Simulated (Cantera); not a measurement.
Source: NASA polynomial tables (part measured, part estimated), evaluated in Cantera. Values are per mole of reaction as written; species without (g) are pure solids or liquids, kept so even where they would boil at 1 bar.

### Question
Between 1575 and 1825 K, where is each reaction favourable under standard conditions?
- 8 Li + 2 NO2(g) = N2(g) + 4 Li2O

### Answer
- 8 Li + 2 NO2(g) = N2(g) + 4 Li2O: ΔG° is -1819 kJ at 1575 K and -1721 kJ at 1825 K; it stays negative (K > 1). ΔH° is -2428 kJ and ΔS° -388 J/K at 1825 K.
